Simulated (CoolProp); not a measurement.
Vapour-liquid equilibrium of R134a (1) + CF3OCH3 (HFE-143m) (2) at 1.97 MPa; x and y are mole fractions of (1).

The numbers come from the multi-fluid Helmholtz-energy mixture model, Tillner-Roth 1994 and Akasaka 2012; pair parameters Bell 2016 in CoolProp.

| x | bubble temperature, mixture model (K) | bubble temperature, Raoult's law (K) | y, mixture model | y, Raoult's law |
|---|---|---|---|---|
| 0.05 | 347.0 | 347.1 | 0.056 | 0.059 |
| 0.2 | 345.5 | 345.9 | 0.219 | 0.228 |
| 0.35 | 344.2 | 344.7 | 0.374 | 0.389 |
| 0.5 | 343.0 | 343.5 | 0.524 | 0.542 |
| 0.65 | 342.0 | 342.4 | 0.670 | 0.687 |
| 0.8 | 341.1 | 341.3 | 0.813 | 0.825 |
| 0.95 | 340.2 | 340.3 | 0.953 | 0.957 |

The largest gap from Raoult's law is -0.5 K in bubble temperature, at x = 0.5. No azeotrope shows between x = 0.05 and 0.95.

The pair parameters rest on a limited set of measurements; away from them the model extrapolates.
